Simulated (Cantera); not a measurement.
Input: 1 mol Si, 6.4 mol HBr, equilibrated at 1098 K and 7.35 Torr.

These are equilibrium values from Cantera (NASA tables, ideal gas, pure condensed phases), not measurements of a reactor. Candidate condensed phases: Br2, Si; 19 gas species. The tables' values for SiBr3 are old estimates; treat these amounts as uncertain. Equilibrium is a limit: real reactors are often held back by kinetics, nucleation or transport.

Base state: HBr 0.450, H2 0.365, SiBr4 0.180, SiBr2 0.00189, SiBr3 0.00166, SiHBr3 0.00126, Br 0.000148 (mole fractions); condensed: gas only.

**Question.** What changes in the equilibrium state with this change: temperature from 1098 K to 525 K?

**Answer.** 
```json
[
 {"species": "HBr", "before": "0.450", "after": "0.444"},
 {"species": "H2", "before": "0.365", "after": "0.370"},
 {"species": "SiBr4", "before": "0.180", "after": "0.185"},
 {"species": "SiBr2", "before": "0.00189", "after": "<1e-9"},
 {"species": "SiBr3", "before": "0.00166", "after": "<1e-9"},
 {"species": "Br", "before": "0.000148", "after": "<1e-9"},
 {"species": "SiHBr3", "before": "0.00126", "after": "2.69e-7"}
]
```

**Question.** What changes in the equilibrium state with this change: pressure from 7.35 Torr to 75.0 Torr?

**Answer.** 
```csv
species,before,after
HBr,0.450,0.446
H2,0.365,0.368
SiBr4,0.180,0.183
SiBr2,0.00189,0.000192
Br,0.000148,4.59e-5
```

**Question.** What changes in the equilibrium state with this change: temperature from 1098 K to 1325 K?

**Answer.** 
```json
[
 {"species": "HBr", "before": "0.450", "after": "0.563"},
 {"species": "H2", "before": "0.365", "after": "0.263"},
 {"species": "SiBr4", "before": "0.180", "after": "0.0843"},
 {"species": "SiBr2", "before": "0.00189", "after": "0.0720"},
 {"species": "SiBr3", "before": "0.00166", "after": "0.0128"},
 {"species": "Br", "before": "0.000148", "after": "0.00385"},
 {"species": "Br2", "before": "7.97e-7", "after": "1.33e-5"},
 {"species": "SiHBr3", "before": "0.00126", "after": "0.00124"}
]
```
